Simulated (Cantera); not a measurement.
A freely propagating, adiabatic, planar premixed flame of C2H4 : O2 : N2 = 1 : 3.66 : 13.8 (molar parts), unburnt at 700 K and 1.00 bar; mixture-averaged transport, grid criteria slope 0.08 and curve 0.16, no radiation.

Cantera simulation using GRI-Mech 3.0 (53 species, 325 reactions); the numbers are that mechanism's predictions, not measurements. GRI-Mech 3.0 was tuned for natural gas; its chemistry of ethylene as a main component is partial and can be far from experiment. Burning velocities carry a grid error of a few per cent, more on coarse grids.

Problem. How do the results move with these cheaper or finer settings: unity-Lewis-number transport; multicomponent transport; multicomponent+Soret transport; grid criteria slope 0.5, curve 1; grid criteria slope 0.25, curve 0.5; grid criteria slope 0.03, curve 0.06?

Solution. 
| setting | laminar burning velocity | thermal thickness | peak x(H) | peak x(HCN) | grid points |
|---|---|---|---|---|---|
| as above | 307 cm/s | 0.252 mm | 0.0111 | 1.43e-6 | 163 |
| unity-Lewis-number transport | 224 cm/s | 0.260 mm | 0.0120 | 1.26e-6 | 156 |
| multicomponent transport | 307 cm/s | 0.255 mm | 0.0111 | 1.43e-6 | 163 |
| multicomponent+Soret transport | 303 cm/s | 0.253 mm | 0.0111 | 1.41e-6 | 163 |
| grid criteria slope 0.5, curve 1 | 329 cm/s | 0.298 mm | 0.0113 | 1.39e-6 | 47 |
| grid criteria slope 0.25, curve 0.5 | 317 cm/s | 0.270 mm | 0.0112 | 1.41e-6 | 63 |
| grid criteria slope 0.03, curve 0.06 | 304 cm/s | 0.248 mm | 0.0110 | 1.42e-6 | 354 |
The base run took about 6 core-seconds (a rough figure).
Unity Lewis numbers drop preferential diffusion, which matters most where H2 and H carry the flame; Soret adds thermal diffusion.
